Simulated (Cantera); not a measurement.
Cantera run:

```python
import numpy as np
import cantera as ct

gas_names = """
    H HNO HNO2 HNO3 HO2 H2 H2O H2O2 N NH NH2 NH3 NH2OH NO NO2 NO3 N2 N2H2 N2H4 N2O O OH O2 O3 Si SiH
    SiH2 SiH3 SiH4 SiN SiO SiO2 Si2 Si2N Si3
""".split()
cond_names = """
    H2O(s) H2O(L) Si(cr) Si(L) SiO2(Lqz) SiO2(hqz) SiO2(L) Si2N2O(s) Si3N4(a)
""".split()


# ... load() reads the species with a 1 bar reference pressure and builds the phases ...
atoms = {
    'SiH4': {'Si': 1, 'H': 4},
    'O3': {'O': 3},
    'N2': {'N': 2},
}
top_T = {'Si2N2O(s)': 2100, 'Si3N4(a)': 2400}  # K; cautious upper limits of use, not melting points


# ... equilibrate(T, P, feed) seeds the gas with the atoms and calls Mixture.equilibrate('TP', solver="vcs", rtol=1e-11, max_steps=5000) ...
results = []
feed = {'SiH4': 1, 'O3': 0.6, 'N2': 16}  # mol
for P in [5, 21, 85, 350, 1400, 5900, 24000, 100000]:
    for T in [850, 950, 1050, 1150, 1250, 1350, 1450, 1550, 1650]:
        mix = equilibrate(T, P, feed)
        results.append((T, P, feed, dict(zip(mix.species_names, mix.species_moles))))

for T, P, feed, n in results:
    print(f"{T:7g} {P:10.4g}  " + (" + ".join(c for c in cond_names if n.get(c, 0) > 1e-12) or "gas only"))
```

It prints:

```
    850          5  SiO2(hqz) + Si2N2O(s)
    950          5  SiO2(hqz) + Si2N2O(s)
   1050          5  SiO2(hqz) + Si2N2O(s)
   1150          5  SiO2(hqz) + Si2N2O(s)
   1250          5  SiO2(hqz) + Si2N2O(s)
   1350          5  SiO2(hqz)
   1450          5  SiO2(hqz)
   1550          5  SiO2(hqz)
   1650          5  SiO2(hqz)
    850         21  SiO2(hqz) + Si2N2O(s)
    950         21  SiO2(hqz) + Si2N2O(s)
   1050         21  SiO2(hqz) + Si2N2O(s)
   1150         21  SiO2(hqz) + Si2N2O(s)
   1250         21  SiO2(hqz) + Si2N2O(s)
   1350         21  SiO2(hqz) + Si2N2O(s)
   1450         21  SiO2(hqz)
   1550         21  SiO2(hqz)
   1650         21  SiO2(hqz)
    850         85  SiO2(hqz) + Si2N2O(s)
    950         85  SiO2(hqz) + Si2N2O(s)
   1050         85  SiO2(hqz) + Si2N2O(s)
   1150         85  SiO2(hqz) + Si2N2O(s)
   1250         85  SiO2(hqz) + Si2N2O(s)
   1350         85  SiO2(hqz) + Si2N2O(s)
   1450         85  SiO2(hqz) + Si2N2O(s)
   1550         85  SiO2(hqz)
   1650         85  SiO2(hqz)
    850        350  SiO2(hqz) + Si2N2O(s)
    950        350  SiO2(hqz) + Si2N2O(s)
   1050        350  SiO2(hqz) + Si2N2O(s)
   1150        350  SiO2(hqz) + Si2N2O(s)
   1250        350  SiO2(hqz) + Si2N2O(s)
   1350        350  SiO2(hqz) + Si2N2O(s)
   1450        350  SiO2(hqz) + Si2N2O(s)
   1550        350  SiO2(hqz)
   1650        350  SiO2(hqz)
    850       1400  SiO2(hqz) + Si2N2O(s)
    950       1400  SiO2(hqz) + Si2N2O(s)
   1050       1400  SiO2(hqz) + Si2N2O(s)
   1150       1400  SiO2(hqz) + Si2N2O(s)
   1250       1400  SiO2(hqz) + Si2N2O(s)
   1350       1400  SiO2(hqz) + Si2N2O(s)
   1450       1400  SiO2(hqz) + Si2N2O(s)
   1550       1400  SiO2(hqz) + Si2N2O(s)
   1650       1400  SiO2(hqz)
    850       5900  SiO2(hqz) + Si2N2O(s)
    950       5900  SiO2(hqz) + Si2N2O(s)
   1050       5900  SiO2(hqz) + Si2N2O(s)
   1150       5900  SiO2(hqz) + Si2N2O(s)
   1250       5900  SiO2(hqz) + Si2N2O(s)
   1350       5900  SiO2(hqz) + Si2N2O(s)
   1450       5900  SiO2(hqz) + Si2N2O(s)
   1550       5900  SiO2(hqz) + Si2N2O(s)
   1650       5900  SiO2(hqz) + Si2N2O(s)
    850    2.4e+04  SiO2(hqz) + Si2N2O(s)
    950    2.4e+04  SiO2(hqz) + Si2N2O(s)
   1050    2.4e+04  SiO2(hqz) + Si2N2O(s)
   1150    2.4e+04  SiO2(hqz) + Si2N2O(s)
   1250    2.4e+04  SiO2(hqz) + Si2N2O(s)
   1350    2.4e+04  SiO2(hqz) + Si2N2O(s)
   1450    2.4e+04  SiO2(hqz) + Si2N2O(s)
   1550    2.4e+04  SiO2(hqz) + Si2N2O(s)
   1650    2.4e+04  SiO2(hqz) + Si2N2O(s)
    850      1e+05  SiO2(hqz) + Si2N2O(s)
    950      1e+05  SiO2(hqz) + Si2N2O(s)
   1050      1e+05  SiO2(hqz) + Si2N2O(s)
   1150      1e+05  SiO2(hqz) + Si2N2O(s)
   1250      1e+05  SiO2(hqz) + Si2N2O(s)
   1350      1e+05  SiO2(hqz) + Si2N2O(s)
   1450      1e+05  SiO2(hqz) + Si2N2O(s)
   1550      1e+05  SiO2(hqz) + Si2N2O(s)
   1650      1e+05  SiO2(hqz) + Si2N2O(s)
```

Cantera equilibrium calculation (NASA polynomials, part measured and part estimated; ideal gas, pure solids and liquids). N2 is the only nitrogen source here; it is nearly inert below about 1500 K, so the nitride shown seldom forms there in practice. Mutual solubility and eutectic melting of coexisting phases are not modelled. The tables hold silica as quartz up to 1696 K and as liquid above; real silica turns to tridymite and cristobalite and melts near 1996 K.
